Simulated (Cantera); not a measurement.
Charge: 1 mol Si, 0.0013 mol H2O, 98 mol H2.

Method: chemical equilibrium by Gibbs-energy minimisation in Cantera with the NASA 1993 tables (ideal gas, pure condensed phases). Candidate condensed phases: H2O, Si, SiO2; 18 gas species. Mutual solubility and eutectic melting of coexisting phases are not modelled. The tables hold silica as quartz up to 1696 K and as liquid above; real silica turns to tridymite and cristobalite and melts near 1996 K. Gases not in the tables: Si(OH)4. The numbers say what is thermodynamically allowed, not how fast it happens.

Stable condensed phases, one row left out:

```
T in K \ P in Pa
            0.10    0.50     2.5      13      63     320    1600    7900   40000  200000 1000000
   1373        A       A       A       A       A       A       A       A       A       A       B
   1348        A       A       A       A       A       A       A       A       A       B       B
   1323        A       A       A       A       A       A       A       A       A       B       B
   1298        A       A       A       A       A       A       A       A       A       B       B
   1273        A       A       A       A       A       A       A       A       B       B       B
   1248        A       A       A       A       A       A       A       A       B       B       B
   1223        A       A       A       A       A       A       A       B       B       B       B
   1198        A       A       A       A       A       A       A       B       B       B       B
   1148        A       A       A       A       A       A       B       B       B       B       B
   1123        A       A       A       A       A       A       B       B       B       B       B
   1098        A       A       A       A       A       B       B       B       B       B       B
```

A: Si; B: Si + SiO2.

Q: Give the row for 1173 K.

A: 0.10: Si; 0.50: Si; 2.5: Si; 13: Si; 63: Si; 320: Si; 1600: Si; 7900: Si + SiO2; 40000: Si + SiO2; 200000: Si + SiO2; 1000000: Si + SiO2.
